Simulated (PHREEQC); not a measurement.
Part of a PHREEQC output (ion-association model, wateq4f.dat) (species under 1e-09 mol/kgw left out):

```
Initial solution 1.

-----------------------------Solution composition------------------------------

	Elements           Molality       Moles

	Fe(2)             7.800e-02   7.800e-02
	Na                1.500e-04   1.500e-04
	P                 1.500e-04   1.500e-04
	S(6)              7.800e-02   7.800e-02

----------------------------Description of solution----------------------------

                                       pH  =   5.402      Charge balance
                                       pe  =   4.000
                        Activity of water  =   0.998
                 Ionic strength (mol/kgw)  =   1.752e-01
                       Mass of water (kg)  =   1.000e+00
                 Total alkalinity (eq/kg)  =  -8.965e-17
                       Temperature (°C)  =  25.00
                  Electrical balance (eq)  =  -1.144e-12
 Percent error, 100*(Cat-|An|)/(Cat+|An|)  =  -0.00
                               Iterations  =   8
                                  Total H  = 1.110127e+02
                                  Total O  = 5.581882e+01

----------------------------Distribution of species----------------------------

                                               Log       Log       Log    mole V
   Species          Molality    Activity  Molality  Activity     Gamma  cm³/mol

   H+              4.939e-06   3.965e-06    -5.306    -5.402    -0.095      0.00
   OH-             3.511e-09   2.520e-09    -8.455    -8.599    -0.144     (0)
   H2O             5.551e+01   9.979e-01     1.744    -0.001     0.000     18.07
Fe(2)         7.800e-02
   Fe+2            4.370e-02   1.488e-02    -1.360    -1.827    -0.468     (0)
   FeSO4           3.417e-02   3.557e-02    -1.466    -1.449     0.018     (0)
   FeH2PO4+        1.220e-04   9.203e-05    -3.914    -4.036    -0.123     (0)
   FeHPO4          1.099e-05   1.145e-05    -4.959    -4.941     0.018     (0)
   FeOH+           1.585e-06   1.184e-06    -5.800    -5.927    -0.127     (0)
   FeHSO4+         1.233e-06   9.272e-07    -5.909    -6.033    -0.124     (0)
Na            1.500e-04
   Na+             1.406e-04   1.055e-04    -3.852    -3.977    -0.125     (0)
   NaSO4-          9.428e-06   7.111e-06    -5.026    -5.148    -0.123     (0)
P             1.500e-04
   FeH2PO4+        1.220e-04   9.203e-05    -3.914    -4.036    -0.123     (0)
   H2PO4-          1.636e-05   1.234e-05    -4.786    -4.909    -0.123     (0)
   FeHPO4          1.099e-05   1.145e-05    -4.959    -4.941     0.018     (0)
   HPO4-2          6.196e-07   1.932e-07    -6.208    -6.714    -0.506     (0)
   H3PO4           6.920e-09   7.205e-09    -8.160    -8.142     0.018     (0)
S(6)          7.800e-02
   SO4-2           4.381e-02   1.345e-02    -1.358    -1.871    -0.513     (0)
   FeSO4           3.417e-02   3.557e-02    -1.466    -1.449     0.018     (0)
   NaSO4-          9.428e-06   7.111e-06    -5.026    -5.148    -0.123     (0)
   HSO4-           7.023e-06   5.183e-06    -5.154    -5.285    -0.132     (0)
   FeHSO4+         1.233e-06   9.272e-07    -5.909    -6.033    -0.124     (0)

------------------------------Saturation indices-------------------------------

  Phase               SI** log IAP   log K(298 K,   1 atm)

  H2(g)           -18.80    -21.95   -3.15  H2
  H2O(g)           -1.51     -0.00    1.51  H2O
  Melanterite      -1.50     -3.71   -2.21  FeSO4:7H2O
  Mirabilite       -8.72     -9.83   -1.11  Na2SO4:10H2O
  O2(g)           -45.58    -48.47   -2.89  O2
  Thenardite       -9.65     -9.82   -0.18  Na2SO4
  Vivianite         3.19    -32.81  -36.00  Fe3(PO4)2:8H2O

**For a gas, SI = log10(fugacity). Fugacity = pressure * phi / 1 atm.
  For ideal gases, phi = 1.
```

### Question
What share of the Fe does its main species hold, and what mean charge does dissolved Fe carry?

### Answer
Fe+2 holds 56 % of the Fe; over all its species the charge per Fe is 1.12.

This is a speciation only: nothing precipitates in the calculation. The solution is supersaturated, for example in Vivianite, so a real one may precipitate; this is no full list. H3PO4, which wateq4f.dat lacks, is added to it with the constant of phreeqc.dat. Rows of some solids may be left out of the saturation table. The pe isn't typed and stays at its default of 4, so the indices of metals, sulfur and redox gases mean little.
